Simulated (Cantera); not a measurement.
An isothermal, constant-pressure homogeneous reactor starts with 20.8 % CH4, 70.8 % CO2, 2.29 % H2, 6.04 % N2, at 1350 K and 2.76 atm.

Computed with Cantera and GRI-Mech 3.0 (53 species, 325 reactions).

Task: Predict: x(CH4) at 5.00 s; x(CO2) at 5.00 s; x(H2) at 5.00 s.

Result: 
```json
{
  "x(CH4) at 5.00 s": "0.140 (gas-phase equilibrium 3.23e-6)",
  "x(CO2) at 5.00 s": "0.597 (gas-phase equilibrium 0.205)",
  "x(H2) at 5.00 s": "0.0304 (gas-phase equilibrium 0.162)"
}
```
